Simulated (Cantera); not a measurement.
What does this Cantera script print?

```python
import numpy as np
import cantera as ct

gas = ct.Solution("gri30.yaml")
gas.TPX = 1223, 1000000, {'C2H6': 0.011, 'O2': 0.0066, 'N2': 1}
reactor = ct.IdealGasConstPressureReactor(gas, energy="off", clone=False)
net = ct.ReactorNet([reactor])
net.rtol, net.atol = 1e-08, 1e-18
show = ['C2H6', 'O2', 'CH4', 'OH', 'C2H', 'CH2']
times = np.geomspace(3e-06, 60, 11)

steps = ct.SolutionArray(gas, extra=["t"])
rows = []
print(f"{'t/s':>10s}{'T/K':>9s}{'P/Pa':>11s}" + "".join(f"{s:>11s}" for s in show))
for t in times:
    while net.time < t:
        t_next = net.step()
        steps.append(gas.state, t=t_next)
    rows.append([np.interp(t, steps.t, y) for y in (steps.T, steps.P, *steps(*show).X.T)])
    print(f"{t:10.3e}{rows[-1][0]:9.1f}{rows[-1][1]:11.4g}" + "".join(f"{x:11.3e}" for x in rows[-1][2:]))
rate = np.gradient(steps.T, steps.t)
print("integrator steps:", len(steps.t))
if steps.T.max() > steps.T[0] + 200:
    print(f"time of steepest temperature rise: {steps.t[rate.argmax()]:.4e} s")
gas.TPX = 1223, 1000000, {'C2H6': 0.011, 'O2': 0.0066, 'N2': 1}
gas.equilibrate("TP")
print(f"equilibrium (TP): T = {gas.T:.1f} K  " + "  ".join(f"{s} {gas[s].X[0]:.3e}" for s in show))
```

It prints:

```
       t/s      T/K       P/Pa       C2H6         O2        CH4         OH        C2H        CH2
 3.000e-06   1223.0      1e+06  1.081e-02  6.486e-03  6.159e-09  1.996e-11  5.487e-27  7.927e-15
 1.611e-05   1223.0      1e+06  1.081e-02  6.486e-03  1.618e-07  2.760e-10  1.288e-22  3.023e-13
 8.656e-05   1223.0      1e+06  1.079e-02  6.482e-03  2.763e-06  4.813e-09  2.379e-18  6.004e-12
 4.650e-04   1223.0      1e+06  1.036e-02  6.388e-03  1.381e-05  7.041e-08  2.370e-14  4.559e-11
 2.498e-03   1223.0      1e+06  1.653e-03  2.324e-03  8.074e-04  2.432e-07  5.984e-11  1.004e-08
 1.342e-02   1223.0      1e+06  1.659e-04  1.095e-04  2.189e-03  2.643e-09  7.828e-12  8.395e-10
 7.207e-02   1223.0      1e+06  6.197e-05  6.031e-06  2.534e-03  3.505e-10  2.819e-12  8.255e-11
 3.871e-01   1223.0      1e+06  4.104e-05  1.261e-08  2.696e-03  2.009e-10  2.377e-12  1.025e-12
 2.079e+00   1223.0      1e+06  3.361e-05  5.885e-18  3.111e-03  1.717e-10  2.256e-12  5.505e-13
 1.117e+01   1223.0      1e+06  2.456e-05  3.261e-18  4.416e-03  1.204e-10  1.530e-12  4.612e-13
 6.000e+01   1223.0      1e+06  1.369e-05  2.120e-18  6.652e-03  6.660e-11  7.921e-13  3.208e-13
integrator steps: 2112
equilibrium (TP): T = 1223.0 K  C2H6 1.581e-06  O2 1.691e-26  CH4 5.783e-03  OH 2.373e-15  C2H 7.286e-15  CH2 2.864e-14
```

Computed with Cantera and GRI-Mech 3.0 (53 species, 325 reactions). GRI-Mech 3.0 stops at C3 and has no aromatics, soot or wall deposition, so with more carbon than oxygen in the feed, carbon stays in small species such as C2H2 where larger ones or solid carbon would form.
